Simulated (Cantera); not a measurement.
Cantera with NASA thermochemical tables; ideal gases at 1 bar, condensed phases pure. Values are per mole of reaction as written; species without (g) are pure solids or liquids, kept so even where they would boil at 1 bar.

H₂O₂(g) + Zr → ZrO₂(g) + 2 H(g)

```json
[
 {"T (K)": "350", "ΔH° (kJ)": "287.1", "ΔS° (J/K)": "233.0", "ΔG° (kJ)": "205.6", "log10 K": "-30.68", "condensed phases": "Zr(α)"},
 {"T (K)": "500", "ΔH° (kJ)": "289.9", "ΔS° (J/K)": "239.5", "ΔG° (kJ)": "170.1", "log10 K": "-17.77", "condensed phases": "Zr(α)"},
 {"T (K)": "650", "ΔH° (kJ)": "[?]", "ΔS° (J/K)": "[?]", "ΔG° (kJ)": "[?]", "log10 K": "[?]", "condensed phases": "Zr(α)"},
 {"T (K)": "800", "ΔH° (kJ)": "[?]", "ΔS° (J/K)": "[?]", "ΔG° (kJ)": "[?]", "log10 K": "[?]", "condensed phases": "Zr(α)"},
 {"T (K)": "950", "ΔH° (kJ)": "[?]", "ΔS° (J/K)": "[?]", "ΔG° (kJ)": "[?]", "log10 K": "[?]", "condensed phases": "Zr(α)"},
 {"T (K)": "1100", "ΔH° (kJ)": "295.4", "ΔS° (J/K)": "247.6", "ΔG° (kJ)": "23.1", "log10 K": "-1.10", "condensed phases": "Zr(α)"},
 {"T (K)": "1250", "ΔH° (kJ)": "[?]", "ΔS° (J/K)": "[?]", "ΔG° (kJ)": "[?]", "log10 K": "[?]", "condensed phases": "Zr(β)"},
 {"T (K)": "1400", "ΔH° (kJ)": "292.3", "ΔS° (J/K)": "244.7", "ΔG° (kJ)": "-50.3", "log10 K": "1.88", "condensed phases": "Zr(β)"},
 {"T (K)": "1550", "ΔH° (kJ)": "292.3", "ΔS° (J/K)": "244.7", "ΔG° (kJ)": "-87.0", "log10 K": "2.93", "condensed phases": "Zr(β)"}
]
```

**Question.** Complete the blanks.

**Answer.** 
- 650, ΔH° (kJ): 292.1
- 650, ΔS° (J/K): 243.4
- 650, ΔG° (kJ): 133.9
- 650, log10 K: -10.76
- 800, ΔH° (kJ): 293.8
- 800, ΔS° (J/K): 245.7
- 800, ΔG° (kJ): 97.2
- 800, log10 K: -6.35
- 950, ΔH° (kJ): 294.9
- 950, ΔS° (J/K): 247.0
- 950, ΔG° (kJ): 60.2
- 950, log10 K: -3.31
- 1250, ΔH° (kJ): 292.0
- 1250, ΔS° (J/K): 244.5
- 1250, ΔG° (kJ): -13.6
- 1250, log10 K: 0.57
